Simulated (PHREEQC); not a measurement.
Dissolve 4 mol/kgw NaBr, 0.39 mol/kgw CaCl2 and 0.5 mol/kgw MgCl2 at 25 °C and 100 atm. Closed to the air; pH follows from the charge balance.

Equilibrium calculation in PHREEQC: Pitzer model, pitzer.dat.

Task: Give the saturation index SI = log(IAP/K) of Halite (NaCl), Bischofite (MgCl2:6H2O), before anything precipitates. Which could form?

Result: Halite -0.59; Bischofite -4.42. All of them are undersaturated.

Under pressure, the constants of complexes without a molar volume in the database are unreliable.
